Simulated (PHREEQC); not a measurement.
PHREEQC input (ion-association model, phreeqc.dat):

```
SOLUTION 1
  temp 16
  units mol/kgw
  pH 7 charge
  S(6) 0.0033
  Mn(2) 0.0033
  Cl 0.0144
  Cu(2) 0.0032
END
```

Output (species under 1e-12 mol/kgw left out):

```
Initial solution 1.

-----------------------------Solution composition------------------------------

	Elements           Molality       Moles

	Cl                1.440e-02   1.440e-02
	Cu(2)             3.200e-03   3.200e-03
	Mn(2)             3.300e-03   3.300e-03
	S(6)              3.300e-03   3.300e-03

----------------------------Description of solution----------------------------

                                       pH  =   2.190      Charge balance
                                       pe  =   4.000
    Specific Conductance (µS/cm,  16°C)  = 3270
                        Density (g/cm³)  =   0.99997
                               Volume (L)  =   1.00125
                        Activity of water  =   0.999
                 Ionic strength (mol/kgw)  =   2.676e-02
                       Mass of water (kg)  =   1.000e+00
                 Total alkalinity (eq/kg)  =  -8.000e-03
                       Temperature (°C)  =  16.00
                  Electrical balance (eq)  =   8.577e-13
 Percent error, 100*(Cat-|An|)/(Cat+|An|)  =   0.00
                               Iterations  =   9
                                  Total H  = 1.110204e+02
                                  Total O  = 5.551942e+01

----------------------------Distribution of species----------------------------

                                               Log       Log       Log    mole V
   Species          Molality    Activity  Molality  Activity     Gamma  cm³/mol

   H+              7.329e-03   6.450e-03    -2.135    -2.190    -0.055      0.00
   H2O             5.551e+01   9.995e-01     1.744    -0.000     0.000     18.04
Cl            1.440e-02
   Cl-             1.426e-02   1.219e-02    -1.846    -1.914    -0.068     17.84
   MnCl+           9.531e-05   8.209e-05    -4.021    -4.086    -0.065     -5.65
   CuCl+           3.876e-05   3.316e-05    -4.412    -4.479    -0.068      3.42
   MnCl2           4.340e-07   4.367e-07    -6.363    -6.360     0.003     98.53
   CuCl2           1.951e-07   1.963e-07    -6.710    -6.707     0.003     19.08
   MnCl3-          1.702e-09   1.466e-09    -8.769    -8.834    -0.065     43.84
   CuCl3-          8.417e-12   7.202e-12   -11.075   -11.143    -0.068     (0)
Cu(2)         3.200e-03
   Cu+2            2.825e-03   1.593e-03    -2.549    -2.798    -0.249    -26.22
   CuSO4           3.362e-04   3.383e-04    -3.473    -3.471     0.003     11.81
   CuCl+           3.876e-05   3.316e-05    -4.412    -4.479    -0.068      3.42
   CuCl2           1.951e-07   1.963e-07    -6.710    -6.707     0.003     19.08
   CuOH+           2.884e-09   2.468e-09    -8.540    -8.608    -0.068     (0)
   CuCl3-          8.417e-12   7.202e-12   -11.075   -11.143    -0.068     (0)
   Cu2(OH)2+2      1.959e-12   1.061e-12   -11.708   -11.974    -0.266     (0)
Mn(2)         3.300e-03
   Mn+2            2.933e-03   1.653e-03    -2.533    -2.782    -0.249    -19.42
   MnSO4           2.716e-04   2.733e-04    -3.566    -3.563     0.003     27.10
   MnCl+           9.531e-05   8.209e-05    -4.021    -4.086    -0.065     -5.65
   MnCl2           4.340e-07   4.367e-07    -6.363    -6.360     0.003     98.53
   MnCl3-          1.702e-09   1.466e-09    -8.769    -8.834    -0.065     43.84
   MnOH+           3.589e-12   3.091e-12   -11.445   -11.510    -0.065     (0)
S(6)          3.300e-03
   SO4-2           2.021e-03   1.109e-03    -2.694    -2.955    -0.260     13.55
   HSO4-           6.714e-04   5.759e-04    -3.173    -3.240    -0.067     39.67
   CuSO4           3.362e-04   3.383e-04    -3.473    -3.471     0.003     11.81
   MnSO4           2.716e-04   2.733e-04    -3.566    -3.563     0.003     27.10

------------------------------Saturation indices-------------------------------

  Phase               SI** log IAP   log K(289 K,   1 atm)

  H2(g)           -12.41    -15.49   -3.08  H2
  H2O(g)           -1.74     -0.00    1.74  H2O
  Hausmannite     -46.15     17.18   63.33  Mn3O4
  Manganite       -17.55      7.79   25.34  MnOOH
  O2(g)           -61.57    -64.39   -2.82  O2
  Pyrochroite     -13.60      1.60   15.20  Mn(OH)2
  Pyrolusite      -28.89     13.98   42.87  MnO2:H2O

**For a gas, SI = log10(fugacity). Fugacity = pressure * phi / 1 atm.
  For ideal gases, phi = 1.
```

Precipitation was switched off in this run. Rows of some solids may be left out of the saturation table. The pe isn't typed and stays at its default of 4, so the indices of metals, sulfur and redox gases mean little. Solids whose constants lack an enthalpy keep their 25 °C log K in the table.
